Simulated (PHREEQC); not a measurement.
Predominance of Zn at 25 °C: total Zn 8e-06 mol/kgw, in an inert sodium salt; pH is set by adding NaOH or an inert acid, and the ionic strength runs from 0.0011 to 0.62 mol/kgw over the map. No CO2 enters from the air. The second axis is log10 of total P in mol/kgw; Zn is present as Zn, under 0.21 atm of O2. Only these solids could form: Zincite(c), Zn3(PO4)2:4w.  Each point names the form that holds most of the Zn.

All values are PHREEQC results (ion-association model, wateq4f.dat), not measurements.

```
log total P | pH from 1 to 13 in steps of 0.75
  -1.2 | a a a a a a a a a c c c b b b d e
 -1.53 | a a a a a a a a a c c b b b b d e
 -1.87 | a a a a a a a a a c c b b b b d e
  -2.2 | a a a a a a a a a c c b b b b d e
 -2.53 | a a a a a a a a a c c b b b b d e
 -2.87 | a a a a a a a a a a c b b b b d e
  -3.2 | a a a a a a a a a a c b b b b d e
 -3.53 | a a a a a a a a a a b b b b b d e
 -3.87 | a a a a a a a a a a b b b b b d e
  -4.2 | a a a a a a a a a a b b b b b d e
 -4.53 | a a a a a a a a a a b b b b b d e
 -4.87 | a a a a a a a a a a b b b b b d e
  -5.2 | a a a a a a a a a a b b b b b d e
```

Key: a = Zn+2, b = Zincite(c) (solid), c = Zn3(PO4)2:4w (solid), d = Zn(OH)3-, e = Zn(OH)4-2.

Phases and species missing from the database can't appear, and slow reactions may keep a real system off this map. H3PO4, which wateq4f.dat lacks, is added to it with the constant of phreeqc.dat. The database has no phosphate complexes of Zn.
